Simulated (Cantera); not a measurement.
A closed system holds: 1 mol acetone, 0.21 mol H2O, 6 mol H2, held at 750 K and 460 Pa.

Cantera equilibrium calculation (NASA polynomials, part measured and part estimated; ideal gas, pure solids and liquids). Candidate condensed phases: C, C6H6, C7H8, C8H18, H2O; 110 gas species. The feed counts by its element totals alone. The numbers say what is thermodynamically allowed, not how fast it happens.

Base state: H2 0.879, CO 0.0705, H2O 0.0259, CO2 0.0127, CH4 0.0114 (mole fractions); condensed: C(graphite).

What changes in the equilibrium state with this change: acetone replaced by C3H8?


```json
[
 {"species": "H2", "before": "0.879", "after": "0.966"},
 {"species": "CO", "before": "0.0705", "after": "0.0139"},
 {"species": "CH4", "before": "0.0114", "after": "0.0137"},
 {"species": "H2O", "before": "0.0259", "after": "0.00563"},
 {"species": "CO2", "before": "0.0127", "after": "0.000497"},
 {"species": "C(graphite), mol", "before": "2.06", "after": "2.71"}
]
```
